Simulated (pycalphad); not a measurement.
An equivalent pycalphad script:

```python
from pycalphad import Database, equilibrium, calculate, variables as v
import numpy as np
db = Database('COST507.tdb')
comps = ['B', 'N', 'VA']
phases = ['BETA_RHOMBO_B', 'BN_HP4', 'GAS', 'LIQUID']
eq = equilibrium(db, comps, phases, {v.X('N'): 0.094, v.T: np.arange(3700, 499, -100), v.P: 101325, v.N: 1}, output=['HM', 'SM'])
```

CALPHAD calculation (pycalphad, COST 507 light-alloy database (1999)), 1 atm. The database dates from 1999; later assessments differ in places, in temperatures and in the compounds included. Amounts are mole fractions of atoms. Kinetics are ignored, which matters at the lower temperatures.

Results at three of the temperatures:

```
T = 2000.00 K, P = 101325 Pa, N = 1 mol of atoms
G = -76373 J/mol, H = 17052 J/mol, S = 46.71 J/(mol K)  (SER reference)
chemical potentials (J/mol): B -54008, N -291928
phase             fraction       x(B)       x(N)
BETA_RHOMBO_B       0.8120     1.0000       none
BN_HP4              0.1880     0.5000     0.5000
```

```
T = 1800.00 K, P = 101325 Pa, N = 1 mol of atoms
G = -67323 J/mol, H = 11421 J/mol, S = 43.75 J/(mol K)  (SER reference)
chemical potentials (J/mol): B -44720, N -285174
phase             fraction       x(B)       x(N)
BETA_RHOMBO_B       0.8120     1.0000       none
BN_HP4              0.1880     0.5000     0.5000
```

```
T = 1500.00 K, P = 101325 Pa, N = 1 mol of atoms
G = -54928 J/mol, H = 3216 J/mol, S = 38.76 J/(mol K)  (SER reference)
chemical potentials (J/mol): B -32012, N -275798
phase             fraction       x(B)       x(N)
BETA_RHOMBO_B       0.8120     1.0000       none
BN_HP4              0.1880     0.5000     0.5000
```

Changes of the phase set, refined by bisection:

```
T (°C)     phases above      phases below
------  ---------------  ----------------
2396.7     gas + liquid   BN_HP4 + liquid
2074.8  BN_HP4 + liquid  β-boron + BN_HP4
```

Database names, with the compositions (at.%) that they take in these runs: BN_HP4: B 50 N 50. BETA_RHOMBO_B is β-boron. An entry "none" or "no" means that the model of the phase leaves that element out.
